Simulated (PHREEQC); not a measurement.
Part of a PHREEQC output (ion-association model, wateq4f.dat) (species under 1e-09 mol/kgw left out):

```
Initial solution 1.

-----------------------------Solution composition------------------------------

	Elements           Molality       Moles

	B                 1.700e-03   1.700e-03
	C(4)              6.627e-02   6.627e-02  Equilibrium with CO2(g)
	Cl                9.000e-02   9.000e-02
	K                 1.850e-01   1.850e-01

----------------------------Description of solution----------------------------

                                       pH  =   9.784      Charge balance
                                       pe  =   4.000
                        Activity of water  =   0.994
                 Ionic strength (mol/kgw)  =   2.122e-01
                       Mass of water (kg)  =   1.000e+00
                 Total alkalinity (eq/kg)  =   9.500e-02
                       Total CO2 (mol/kg)  =   6.627e-02
                       Temperature (°C)  =  25.00
                  Electrical balance (eq)  =   8.160e-13
 Percent error, 100*(Cat-|An|)/(Cat+|An|)  =   0.00
                               Iterations  =   8
                                  Total H  = 1.110552e+02
                                  Total O  = 5.571019e+01

----------------------------Distribution of species----------------------------

                                               Log       Log       Log    mole V
   Species          Molality    Activity  Molality  Activity     Gamma  cm³/mol

   OH-             8.630e-05   6.059e-05    -4.064    -4.218    -0.154     (0)
   H2O             5.551e+01   9.942e-01     1.744    -0.003     0.000     18.07
B             1.700e-03
   H2BO3-          1.436e-03   9.700e-04    -2.843    -3.013    -0.170     (0)
   H3BO3           2.637e-04   2.769e-04    -3.579    -3.558     0.021     (0)
C(4)          6.627e-02
   HCO3-           3.903e-02   2.898e-02    -1.409    -1.538    -0.129     (0)
   CO3-2           2.722e-02   8.274e-03    -1.565    -2.082    -0.517     (0)
   CO2             1.025e-05   1.077e-05    -4.989    -4.968     0.021     (0)
Cl            9.000e-02
   Cl-             9.000e-02   6.365e-02    -1.046    -1.196    -0.150     (0)
K             1.850e-01
   K+              1.850e-01   1.308e-01    -0.733    -0.883    -0.150     (0)

------------------------------Saturation indices-------------------------------

  Phase               SI** log IAP   log K(298 K,   1 atm)

  CO2(g)           -3.50     -4.97   -1.47  CO2
  H2(g)           -27.57    -30.72   -3.15  H2
  H2O(g)           -1.51     -0.00    1.51  H2O
  O2(g)           -28.05    -30.95   -2.89  O2

**For a gas, SI = log10(fugacity). Fugacity = pressure * phi / 1 atm.
  For ideal gases, phi = 1.
```

**Question.** What share of the B does its main species hold, and what mean charge does dissolved B carry?

**Answer.** H2BO3- holds 84 % of the B; over all its species the charge per B is -0.84.

Precipitation was switched off in this run. Species that the database lacks are ignored. Rows of some solids may be left out of the saturation table. The pe isn't typed and stays at its default of 4, so the indices of metals, sulfur and redox gases mean little.
